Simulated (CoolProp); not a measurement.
100 sccm (0 °C, 1 atm) of nitrogen bubbles through liquid n-dodecane at 356.8 K and leaves saturated at a total pressure of 0.0111 MPa (ideal gas phase). Each further row changes one setting.

Model: reference Helmholtz-energy equation of state, Lemmon 2004, in CoolProp. It is a short technical equation, of lower accuracy than the large ones.

```
case                       vapour pressure (kPa)  mole fraction of vapour  delivery (mg/min)  delivery (sccm)  change of delivery for a bath 1 K warmer (%)
-------------------------  ---------------------  -----------------------  -----------------  ---------------  --------------------------------------------
as stated                                  0.893                   0.0804               66.5             8.75                                           5.9
bath temperature 361.8 K                    1.16               (withheld)               88.6       (withheld)                                           5.9
total pressure 0.0222 MPa                  0.893               (withheld)               31.8             4.19                                           5.7
```

Question: Some entries are withheld; supply them.

Answer: 
- bath temperature 361.8 K, mole fraction of vapour: 0.104
- bath temperature 361.8 K, delivery (sccm): 11.7
- total pressure 0.0222 MPa, mole fraction of vapour: 0.0402
